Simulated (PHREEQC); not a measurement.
Part of a PHREEQC output (ion-association model, wateq4f.dat) (species under 1e-09 mol/kgw left out):

```
Initial solution 1.

-----------------------------Solution composition------------------------------

	Elements           Molality       Moles

	K                 4.630e-03   4.630e-03
	Na                1.040e-03   1.040e-03
	P                 6.100e-04   6.100e-04
	Si                5.200e-04   5.200e-04

----------------------------Description of solution----------------------------

                                       pH  =  11.542      Charge balance
                                       pe  =   4.000
                        Activity of water  =   1.000
                 Ionic strength (mol/kgw)  =   6.521e-03
                       Mass of water (kg)  =   1.000e+00
                 Total alkalinity (eq/kg)  =   5.060e-03
                       Temperature (°C)  =  25.00
                  Electrical balance (eq)  =   3.524e-17
 Percent error, 100*(Cat-|An|)/(Cat+|An|)  =   0.00
                               Iterations  =  11
                                  Total H  = 1.110183e+02
                                  Total O  = 5.551454e+01

----------------------------Distribution of species----------------------------

                                               Log       Log       Log    mole V
   Species          Molality    Activity  Molality  Activity     Gamma  cm³/mol

   OH-             3.807e-03   3.490e-03    -2.419    -2.457    -0.038     (0)
   H2O             5.551e+01   9.998e-01     1.744    -0.000     0.000     18.07
K             4.630e-03
   K+              4.627e-03   4.243e-03    -2.335    -2.372    -0.038     (0)
   KHPO4-          3.146e-06   2.896e-06    -5.502    -5.538    -0.036     (0)
Na            1.040e-03
   Na+             1.039e-03   9.550e-04    -2.983    -3.020    -0.037     (0)
   NaHPO4-         7.081e-07   6.517e-07    -6.150    -6.186    -0.036     (0)
P             6.100e-04
   HPO4-2          4.892e-04   3.500e-04    -3.310    -3.456    -0.145     (0)
   PO4-3           1.169e-04   5.502e-05    -3.932    -4.259    -0.327     (0)
   KHPO4-          3.146e-06   2.896e-06    -5.502    -5.538    -0.036     (0)
   NaHPO4-         7.081e-07   6.517e-07    -6.150    -6.186    -0.036     (0)
   H2PO4-          1.756e-08   1.616e-08    -7.755    -7.791    -0.036     (0)
Si            5.200e-04
   H3SiO4-         4.961e-04   4.553e-04    -3.304    -3.342    -0.037     (0)
   H2SiO4-2        1.505e-05   1.080e-05    -4.822    -4.967    -0.144     (0)
   H4SiO4          8.842e-06   8.855e-06    -5.053    -5.053     0.001     (0)

------------------------------Saturation indices-------------------------------

  Phase               SI** log IAP   log K(298 K,   1 atm)

  Chalcedony       -1.50     -5.05   -3.55  SiO2
  Cristobalite     -1.47     -5.05   -3.59  SiO2
  H2(g)           -31.08    -34.23   -3.15  H2
  H2O(g)           -1.51     -0.00    1.51  H2O
  O2(g)           -21.02    -23.91   -2.89  O2
  Quartz           -1.07     -5.05   -3.98  SiO2
  Silicagel        -2.03     -5.05   -3.02  SiO2
  SiO2(a)          -2.34     -5.05   -2.71  SiO2

**For a gas, SI = log10(fugacity). Fugacity = pressure * phi / 1 atm.
  For ideal gases, phi = 1.
```

Q: What share of the Si does its main species hold, and what mean charge does dissolved Si carry?

A: H3SiO4- holds 95 % of the Si; over all its species the charge per Si is -1.01.

No solid was allowed to form. H3PO4, which wateq4f.dat lacks, is added to it with the constant of phreeqc.dat. Rows of some solids may be left out of the saturation table. The pe isn't typed and stays at its default of 4, so the indices of metals, sulfur and redox gases mean little.
